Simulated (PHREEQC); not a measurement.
Part of a PHREEQC output (ion-association model, wateq4f.dat) (species under 1e-09 mol/kgw left out):

```
Initial solution 1.

-----------------------------Solution composition------------------------------

	Elements           Molality       Moles

	K                 6.000e-02   6.000e-02
	Ni                1.080e-03   1.080e-03
	S(6)              3.108e-02   3.108e-02

----------------------------Description of solution----------------------------

                                       pH  =   6.830      Charge balance
                                       pe  =   4.000
                        Activity of water  =   0.999
                 Ionic strength (mol/kgw)  =   8.440e-02
                       Mass of water (kg)  =   1.000e+00
                 Total alkalinity (eq/kg)  =   4.166e-18
                       Temperature (°C)  =  25.00
                  Electrical balance (eq)  =   6.939e-18
 Percent error, 100*(Cat-|An|)/(Cat+|An|)  =   0.00
                               Iterations  =   5
                                  Total H  = 1.110124e+02
                                  Total O  = 5.563054e+01

----------------------------Distribution of species----------------------------

                                               Log       Log       Log    mole V
   Species          Molality    Activity  Molality  Activity     Gamma  cm³/mol

   H+              1.775e-07   1.478e-07    -6.751    -6.830    -0.080      0.00
   OH-             8.736e-08   6.765e-08    -7.059    -7.170    -0.111     (0)
   H2O             5.551e+01   9.985e-01     1.744    -0.001     0.000     18.07
K             6.000e-02
   K+              5.599e-02   4.348e-02    -1.252    -1.362    -0.110     (0)
   KSO4-           4.009e-03   3.201e-03    -2.397    -2.495    -0.098     (0)
Ni            1.080e-03
   Ni+2            6.049e-04   2.366e-04    -3.218    -3.626    -0.408     (0)
   NiSO4           4.741e-04   4.834e-04    -3.324    -3.316     0.008     (0)
   Ni(SO4)2-2      6.952e-07   2.720e-07    -6.158    -6.566    -0.408     (0)
   NiOH+           2.791e-07   2.207e-07    -6.554    -6.656    -0.102     (0)
   Ni(OH)2         1.060e-09   1.081e-09    -8.975    -8.966     0.008     (0)
S(6)          3.108e-02
   SO4-2           2.660e-02   1.048e-02    -1.575    -1.980    -0.405     (0)
   KSO4-           4.009e-03   3.201e-03    -2.397    -2.495    -0.098     (0)
   NiSO4           4.741e-04   4.834e-04    -3.324    -3.316     0.008     (0)
   Ni(SO4)2-2      6.952e-07   2.720e-07    -6.158    -6.566    -0.408     (0)
   HSO4-           1.911e-07   1.505e-07    -6.719    -6.822    -0.104     (0)

------------------------------Saturation indices-------------------------------

  Phase               SI** log IAP   log K(298 K,   1 atm)

  Bunsenite        -2.42     10.03   12.45  NiO
  H2(g)           -21.66    -24.81   -3.15  H2
  H2O(g)           -1.51     -0.00    1.51  H2O
  Morenosite       -3.25     -5.61   -2.36  NiSO4:7H2O
  Ni(OH)2          -0.77     10.03   10.80  Ni(OH)2
  Ni4(OH)6SO4      -7.50     24.50   32.00  Ni4(OH)6SO4
  O2(g)           -39.87    -42.76   -2.89  O2
  Retgersite       -3.57     -5.61   -2.04  NiSO4:6H2O

**For a gas, SI = log10(fugacity). Fugacity = pressure * phi / 1 atm.
  For ideal gases, phi = 1.
```

What share of the Ni does its main species hold, and what mean charge does dissolved Ni carry?

Ni+2 holds 56 % of the Ni; over all its species the charge per Ni is 1.12.

Precipitation was switched off in this run. Rows of some solids may be left out of the saturation table. The pe isn't typed and stays at its default of 4, so the indices of metals, sulfur and redox gases mean little.
